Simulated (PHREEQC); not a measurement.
0.014 mol of Quartz (SiO2) reacts with 1 kg of water at 80 °C by the database's rate law, with 1.7 m² per mol, salt factor 1. Oxygen is held at 0.21 atm. The system is closed to CO2. Precipitation was switched off in this run.

The numbers come from PHREEQC with the ion-association model, phreeqc.dat.

```csv
time (s),pH,dissolved Si (mol/kgw),SI of Quartz
100000,6.29,1.38e-8,-4.56
158000,6.29,2.18e-8,-4.37
251000,6.29,3.46e-8,-4.16
398000,6.29,5.49e-8,-3.96
631000,6.29,8.71e-8,-3.76
1000000,6.29,1.38e-7,-3.56
1580000,6.29,2.18e-7,-3.37
2510000,6.29,3.46e-7,-3.16
3980000,6.29,5.49e-7,-2.96
6310000,6.29,8.70e-7,-2.76
1.00e7,6.29,1.38e-6,-2.56
1.58e7,6.29,2.17e-6,-2.37
2.51e7,6.29,3.45e-6,-2.17
3.98e7,6.29,5.46e-6,-1.97
6.31e7,6.29,8.63e-6,-1.77
1.00e8,6.29,1.36e-5,-1.57
```

Complexes and solids missing from the database can't appear. Constants without temperature data keep their 25 °C values here.
